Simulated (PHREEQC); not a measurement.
Predominance of As at 10 °C: total As 1e-05 mol/kgw, in an inert sodium salt; pH is set by adding NaOH or an inert acid, and the ionic strength runs from 0.10 to 0.23 mol/kgw over the map. No CO2 enters from the air. The second axis is pe, inside the stability field of water, with full redox equilibrium. The run lets Arsenolite, As_native precipitate or redissolve, and no other solid.  Each point names the form that holds most of the As.

Computed with PHREEQC (ion-association model, wateq4f.dat).

Which form predominates at each of these points? (1) pH 3, pe 5 (Eh 0.28 V); (2) pH 13, pe -1 (Eh -0.06 V); (3) pH 7, pe -2.5 (Eh -0.14 V); (4) pH 13, pe 5 (Eh 0.28 V); (5) pH 5, pe 9.5 (Eh 0.53 V); (6) pH 5, pe 12.5 (Eh 0.70 V); (7) pH 1, pe 14 (Eh 0.79 V).

(1) H3AsO3 (aq); (2) AsO4-3; (3) H3AsO3 (aq); (4) AsO4-3; (5) H2AsO4-; (6) H2AsO4-; (7) H3AsO4 (aq).

Phases and species missing from the database can't appear, and slow reactions may keep a real system off this map. Away from 25 °C the constants follow the database's enthalpies or fits; those with neither stay at their 25 °C values.
